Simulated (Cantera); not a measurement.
Charge: 1 mol acetone, 0.73 mol NH₃, 46 mol H₂, at 300 Torr.

Method: chemical equilibrium by Gibbs-energy minimisation in Cantera with the NASA 1993 tables (ideal gas, pure condensed phases). Candidate condensed phases: C, C₆H₆, C₇H₈, C₈H₁₈, H₂O; 136 gas species. The feed counts by its element totals alone. Rates play no part. All values below are at 1450 K.

Base state: H₂ 0.972, CO 0.0194, N₂ 0.00707, CH₄ 0.00125, HCN 6.08e-5, H₂O 1.89e-5, H 1.47e-5 (mole fractions); condensed: C(graphite).

Task: What changes in the equilibrium state with this change: NH₃ from 0.73 to 0.18 mol?

Result: 
```
species            before    after
----------------  -------  -------
H₂                  0.972    0.977
CO                 0.0194   0.0199
N₂                0.00707  0.00177
HCN               6.08e-5  3.05e-5
H₂O               1.89e-5  1.94e-5
CH₄               0.00125  0.00126
H                 1.47e-5  1.48e-5
C(graphite), mol     1.93     1.94
```
